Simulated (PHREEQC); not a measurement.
Predominance of As at 25 °C: total As 3e-05 mol/kgw, in an inert sodium salt; pH is set by adding NaOH or an inert acid, and the ionic strength runs from 0.010 to 0.15 mol/kgw over the map. No CO2 enters from the air. The second axis is pe, inside the stability field of water, with full redox equilibrium. The run lets Arsenolite, As_native precipitate or redissolve, and no other solid.  Each point names the form that holds most of the As.

Equilibrium calculation in PHREEQC: ion-association model, wateq4f.dat.

Task: At pe = -1, how does the predominant form change with pH (grid from 2 to 13, step 1)?

Result: As_native (solid) at pH 2 to 3; H3AsO3 (aq) at pH 4 to 7; HAsO4-2 at pH 8 to 11; AsO4-3 at pH 12 to 13.

Task: At pe = 6, how does the predominant form change with pH (grid from 1 to 13, step 1)?

Result: H3AsO3 (aq) at pH 1 to 3; H2AsO4- at pH 4 to 7; HAsO4-2 at pH 8 to 11; AsO4-3 at pH 12 to 13.

Phases and species missing from the database can't appear, and slow reactions may keep a real system off this map.
